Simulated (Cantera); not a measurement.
A closed system holds: 1 mol C₂F₆, 0.16 mol H₂, held at 2702 °C and 1.33 mbar.

Equilibrium computed with Cantera from the NASA thermochemical tables; the gas is ideal and each condensed phase is pure. Candidate condensed phases: C, C₆H₆, C₇H₈, C₈H₁₈; 95 gas species. The feed counts by its element totals alone. The numbers say what is thermodynamically allowed, not how fast it happens.

Base state: F 0.791, C₃ 0.0642, CF 0.0617, HF 0.0430, C 0.0213, C₂ 0.00913, H 0.00515, CF₂ 0.00406 (mole fractions); condensed: gas only.

Question: What changes in the equilibrium state with this change: pressure from 1.33 mbar to 0.330 bar?

Answer: 
```tsv
species	before	after
F	0.791	0.433
CF₂	0.00406	0.420
HF	0.0430	0.0784
C₃	0.0642	0.000702
CF₄	5.52e-9	0.0105
CF₃	7.23e-7	0.0101
C	0.0213	0.000120
CF	0.0617	0.0471
C₂F₄	<1e-9	1.43e-5
C₂F₂	1.51e-6	0.000217
```
The tables' values for C₂F₄ are old estimates; treat these amounts as uncertain. Gases not in the tables: C₂F₆ and larger saturated fluorocarbons.

Question: What changes in the equilibrium state with this change: temperature from 2702 °C to 1952 °C?

Answer: 
```csv
species,before,after
F,0.791,0.515
CF₂,0.00406,0.347
HF,0.0430,0.0798
C₃,0.0642,2.99e-6
CF₄,5.52e-9,0.0458
C,0.0213,1.78e-6
CF,0.0617,0.00645
C₅,0.000550,2.32e-9
C₄,0.000143,<1e-9
C₂,0.00913,2.62e-7
C₂H,2.49e-5,<1e-9
CF₃,7.23e-7,0.00588
"C(graphite), mol",0,0.376
```
Gases not in the tables: C₂F₆ and larger saturated fluorocarbons.

Question: What changes in the equilibrium state with this change: H₂ from 0.16 to 0.7 mol?

Answer: 
```
species    before     after
-------  --------  --------
F           0.791     0.645
HF         0.0430     0.179
C₃         0.0642    0.0654
H         0.00515    0.0263
CF         0.0617    0.0506
C          0.0213    0.0214
H₂        1.66e-6   4.30e-5
C₂H       2.49e-5  0.000129
CF₂       0.00406   0.00271
C₅       0.000550  0.000567
```
